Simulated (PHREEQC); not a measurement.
Part of a PHREEQC output (ion-association model, wateq4f.dat) (species under 1e-09 mol/kgw left out):

```
Initial solution 1.

-----------------------------Solution composition------------------------------

	Elements           Molality       Moles

	Cl                1.504e-01   1.504e-01
	Na                1.740e-01   1.740e-01
	S(6)              1.200e-02   1.200e-02
	Sr                2.200e-04   2.200e-04

----------------------------Description of solution----------------------------

                                       pH  =   6.554      Charge balance
                                       pe  =   4.000
                        Activity of water  =   0.994
                 Ionic strength (mol/kgw)  =   1.810e-01
                       Mass of water (kg)  =   1.000e+00
                 Total alkalinity (eq/kg)  =   1.587e-17
                       Temperature (°C)  =  65.00
                  Electrical balance (eq)  =  -8.794e-17
 Percent error, 100*(Cat-|An|)/(Cat+|An|)  =  -0.00
                               Iterations  =   5
                                  Total H  = 1.110124e+02
                                  Total O  = 5.555422e+01

----------------------------Distribution of species----------------------------

                                               Log       Log       Log    mole V
   Species          Molality    Activity  Molality  Activity     Gamma  cm³/mol

   OH-             6.148e-07   4.287e-07    -6.211    -6.368    -0.157     (0)
   H+              3.537e-07   2.792e-07    -6.451    -6.554    -0.103      0.00
   H2O             5.551e+01   9.943e-01     1.744    -0.002     0.000     18.37
Cl            1.504e-01
   Cl-             1.504e-01   1.056e-01    -0.823    -0.977    -0.154     (0)
Na            1.740e-01
   Na+             1.713e-01   1.252e-01    -0.766    -0.902    -0.136     (0)
   NaSO4-          2.735e-03   2.016e-03    -2.563    -2.696    -0.133     (0)
S(6)          1.200e-02
   SO4-2           9.224e-03   2.568e-03    -2.035    -2.590    -0.555     (0)
   NaSO4-          2.735e-03   2.016e-03    -2.563    -2.696    -0.133     (0)
   SrSO4           4.003e-05   4.173e-05    -4.398    -4.380     0.018     (0)
   HSO4-           2.610e-07   1.878e-07    -6.583    -6.726    -0.143     (0)
Sr            2.200e-04
   Sr+2            1.800e-04   5.503e-05    -3.745    -4.259    -0.515     (0)
   SrSO4           4.003e-05   4.173e-05    -4.398    -4.380     0.018     (0)

------------------------------Saturation indices-------------------------------

  Phase               SI** log IAP   log K(338 K,   1 atm)

  Celestite        -0.02     -6.85   -6.83  SrSO4
  H2(g)           -21.11    -24.41   -3.30  H2
  H2O(g)           -0.60     -0.00    0.60  H2O
  Halite           -3.54     -1.88    1.66  NaCl
  Mirabilite       -4.95     -4.42    0.53  Na2SO4:10H2O
  O2(g)           -29.10    -32.18   -3.08  O2
  Thenardite       -4.17     -4.39   -0.23  Na2SO4

**For a gas, SI = log10(fugacity). Fugacity = pressure * phi / 1 atm.
  For ideal gases, phi = 1.
```

Problem. What share of the Sr does its main species hold, and what mean charge does dissolved Sr carry?

Solution. Sr+2 holds 82 % of the Sr; over all its species the charge per Sr is 1.64.

Precipitation was switched off in this run. Constants without temperature data keep their 25 °C values here. Rows of some solids may be left out of the saturation table. The pe isn't typed and stays at its default of 4, so the indices of metals, sulfur and redox gases mean little. Solids whose constants lack an enthalpy keep their 25 °C log K in the table.
